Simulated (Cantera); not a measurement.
An isothermal, constant-pressure homogeneous reactor starts with C2H4 : O2 : N2 = 0.027 : 0.0036 : 1 (molar parts), equivalence ratio 22, at 1350 K and 10.0 bar. Integrator tolerance rtol = 1e-08.

Detailed kinetics in Cantera: GRI-Mech 3.0 (53 species, 325 reactions). GRI-Mech 3.0 was tuned for natural gas; its chemistry of ethylene as a main component is partial and can be far from experiment. GRI-Mech 3.0 stops at C3 and has no aromatics, soot or wall deposition, so with more carbon than oxygen in the feed, carbon stays in small species such as C2H2 where larger ones or solid carbon would form.

Task: What does this change do: pressure from 10.0 bar to 1.01 bar?

Result: 
```json
[
 {"quantity": "x(C2H4) at 30.0 s", "before": "0.00285 (gas-phase equilibrium 0.00106)", "after": "0.000733 (gas-phase equilibrium 0.000223)"},
 {"quantity": "x(O2) at 30.0 s", "before": "<1e-12 (gas-phase equilibrium <1e-12)", "after": "<1e-12 (gas-phase equilibrium <1e-12)"},
 {"quantity": "x(CH3) at 30.0 s", "before": "1.18e-6 (gas-phase equilibrium 8.46e-7)", "after": "7.36e-7 (gas-phase equilibrium 4.81e-7)"},
 {"quantity": "x(NO) at 30.0 s", "before": "<1e-12 (gas-phase equilibrium <1e-12)", "after": "2.68e-10 (gas-phase equilibrium <1e-12)"},
 {"quantity": "x(CH2) at 30.0 s", "before": "7.63e-12 (gas-phase equilibrium 3.28e-12)", "after": "1.36e-11 (gas-phase equilibrium 4.73e-12)"}
]
```

Task: What does this change do: 0.0081 parts CH4 added?

Result: 
```tsv
quantity	before	after
x(C2H4) at 30.0 s	0.00285 (gas-phase equilibrium 0.00106)	0.00381 (gas-phase equilibrium 0.00151)
x(O2) at 30.0 s	<1e-12 (gas-phase equilibrium <1e-12)	<1e-12 (gas-phase equilibrium <1e-12)
x(CH3) at 30.0 s	1.18e-6 (gas-phase equilibrium 8.46e-7)	1.55e-6 (gas-phase equilibrium 1.15e-6)
x(NO) at 30.0 s	<1e-12 (gas-phase equilibrium <1e-12)	<1e-12 (gas-phase equilibrium <1e-12)
x(CH2) at 30.0 s	7.63e-12 (gas-phase equilibrium 3.28e-12)	7.90e-12 (gas-phase equilibrium 3.92e-12)
```
